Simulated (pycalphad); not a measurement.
Phase fractions of Al-7.5Si-3.1C (at.%)

All values are pycalphad results on the COST 507 light-alloy database (1999) (1 atm), not direct measurements. The database dates from 1999; later assessments differ in places, in temperatures and in the compounds included. Amounts are mole fractions of atoms.

```csv
T (K),LIQUID,AL4C3,AL8SIC7,FCC_A1,AL4SIC4,DIAMOND_A4
1850,0.938,0.062,-,-,-,-
1775,0.933,0.067,-,-,-,-
1700,0.930,0.070,-,-,-,-
1625,0.929,0.071,-,-,-,-
1550,0.928,0.072,-,-,-,-
1475,0.928,0.072,-,-,-,-
1400,0.929,-,0.071,-,-,-
1325,0.929,-,0.071,-,-,-
1250,0.929,-,0.071,-,-,-
1175,0.929,-,0.071,-,-,-
1100,0.929,-,0.071,-,-,-
1025,0.929,-,0.071,-,-,-
950,0.929,-,0.071,-,-,-
875,0.743,-,-,0.187,0.070,-
800,-,-,-,0.872,0.070,0.059
725,-,-,-,0.867,0.070,0.063
650,-,-,0.071,0.860,-,0.069
575,-,-,0.071,0.859,-,0.070
500,-,-,0.071,0.859,-,0.070
```

Database names, with the compositions (at.%) that they take in these runs: AL4C3: Al 57 C 43; AL8SIC7: Al 50 C 44 Si 6; AL4SIC4: Al 44 C 44 Si 11. FCC_A1 is fcc; DIAMOND_A4 is diamond (Si).
